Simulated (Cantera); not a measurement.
An isothermal, constant-pressure homogeneous reactor starts with C2H4 : O2 : N2 = 0.023 : 0.015 : 1 (molar parts), at 1400 K and 1.01 bar.

Computed with Cantera and GRI-Mech 3.0 (53 species, 325 reactions). GRI-Mech 3.0 was tuned for natural gas; its chemistry of ethylene as a main component is partial and can be far from experiment. GRI-Mech 3.0 stops at C3 and has no aromatics, soot or wall deposition, so with more carbon than oxygen in the feed, carbon stays in small species such as C2H2 where larger ones or solid carbon would form.

x: mole fraction; the columns are a selection and need not sum to one.

| t (s) | x C2H4 | x O2 | x HO2 | x CH2O | x N2O | x C2H |
|---|---|---|---|---|---|---|
| 0.000400 | 0.00929 | 0.00490 | 7.80e-6 | 0.000176 | 3.08e-9 | 6.88e-8 |
| 0.00113 | 0.00553 | 0.00231 | 1.50e-6 | 4.91e-5 | 3.57e-9 | 2.46e-8 |
| 0.00321 | 0.00297 | 0.00110 | 3.63e-7 | 1.32e-5 | 3.32e-9 | 1.10e-8 |
| 0.00907 | 0.00134 | 0.000530 | 1.03e-7 | 3.67e-6 | 2.61e-9 | 5.25e-9 |
| 0.0257 | ? | ? | ? | ? | ? | ? |
| 0.0727 | 0.000254 | 9.65e-5 | 7.75e-9 | 3.54e-7 | 7.18e-10 | 1.23e-9 |
| 0.206 | 0.000188 | 2.89e-5 | 1.45e-9 | 1.03e-7 | 1.42e-10 | 6.09e-10 |
| 0.583 | 0.000178 | 4.51e-6 | 1.64e-10 | 2.12e-8 | 7.04e-12 | 3.84e-10 |
| 1.65 | 0.000179 | 7.33e-8 | 2.50e-12 | 6.74e-9 | <1e-12 | 3.44e-10 |
| 4.67 | 0.000183 | <1e-12 | <1e-12 | 6.35e-9 | <1e-12 | 3.39e-10 |
| 13.2 | 0.000190 | <1e-12 | <1e-12 | 5.85e-9 | <1e-12 | 3.32e-10 |
| 37.4 | 0.000196 | <1e-12 | <1e-12 | 4.72e-9 | <1e-12 | 3.20e-10 |
| 106 | 0.000200 | <1e-12 | <1e-12 | 3.02e-9 | <1e-12 | 2.91e-10 |
| 300 | 0.000199 | <1e-12 | <1e-12 | 1.41e-9 | <1e-12 | 2.42e-10 |

Problem. What belongs in the gaps?

Solution. 
- 0.0257, x C2H4: 0.000537
- 0.0257, x O2: 0.000244
- 0.0257, x HO2: 3.05e-8
- 0.0257, x CH2O: 1.11e-6
- 0.0257, x N2O: 1.66e-9
- 0.0257, x C2H: 2.56e-9
